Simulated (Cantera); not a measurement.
A Cantera script and its output.

```python
import numpy as np
import cantera as ct

gas = ct.Solution("gri30.yaml")
gas.TPX = 1000, 880000, {'C2H4': 0.0048, 'O2': 0.055, 'N2': 1}
inlet = ct.Reservoir(gas, clone=True)

reactor = ct.IdealGasConstPressureReactor(gas, energy="off", clone=False)
exhaust = ct.Reservoir(gas, clone=True)
tau = [14, 6.5, 3.1, 1.4, 0.68, 0.32, 0.15, 0.071, 0.034, 0.016, 0.0075][0]
for a, b in ((inlet, reactor), (reactor, exhaust)):
    ct.MassFlowController(a, b, mdot=lambda t: reactor.mass / tau)
net = ct.ReactorNet([reactor])
show = ['C2H4', 'O2', 'CH2CO', 'CH2', 'H', 'C2H', 'HCN']

rows = []
print(f"{'tau/s':>10s}{'T/K':>9s}" + "".join(f"{s:>11s}" for s in show))
for tau in [14, 6.5, 3.1, 1.4, 0.68, 0.32, 0.15, 0.071, 0.034, 0.016, 0.0075]:
    net.initial_time = 0.0
    net.advance(30 * tau)
    before = gas.X
    net.advance(40 * tau)
    drift = np.max(np.abs(gas.X - before) / (gas.X + 1e-9))
    rows.append([gas.T, *gas[show].X, drift])
    print(f"{tau:10.3e}{gas.T:9.1f}" + "".join(f"{x:11.3e}" for x in gas[show].X))
```

Output:

```
     tau/s      T/K       C2H4         O2      CH2CO        CH2          H        C2H        HCN
 1.400e+01   1000.0  3.686e-05  3.865e-02  6.018e-06  2.402e-13  3.070e-10  2.751e-15  8.257e-14
 6.500e+00   1000.0  5.536e-05  3.881e-02  9.011e-06  5.153e-13  6.357e-10  5.620e-15  6.261e-14
 3.100e+00   1000.0  8.236e-05  3.903e-02  1.327e-05  1.063e-12  1.269e-09  1.129e-14  4.478e-14
 1.400e+00   1000.0  1.271e-04  3.939e-02  2.009e-05  2.273e-12  2.611e-09  2.389e-14  3.025e-14
 6.800e-01   1000.0  1.899e-04  3.984e-02  2.921e-05  4.452e-12  4.897e-09  4.692e-14  2.211e-14
 3.200e-01   1000.0  2.911e-04  4.049e-02  4.302e-05  8.752e-12  9.080e-09  9.333e-14  1.877e-14
 1.500e-01   1000.0  4.503e-04  4.136e-02  6.298e-05  1.667e-11  1.601e-08  1.801e-13  1.984e-14
 7.100e-02   1000.0  6.941e-04  4.248e-02  9.037e-05  3.002e-11  2.618e-08  3.246e-13  2.312e-14
 3.400e-02   1000.0  1.057e-03  4.383e-02  1.254e-04  5.004e-11  3.917e-08  5.262e-13  2.536e-14
 1.600e-02   1000.0  1.598e-03  4.548e-02  1.660e-04  7.575e-11  5.344e-08  7.322e-13  2.335e-14
 7.500e-03   1000.0  2.338e-03  4.738e-02  1.969e-04  9.547e-11  6.415e-08  7.772e-13  1.587e-14
```

Model: GRI-Mech 3.0 (53 species, 325 reactions), integrated in Cantera. GRI-Mech 3.0 was tuned for natural gas; its chemistry of ethylene as a main component is partial and can be far from experiment.
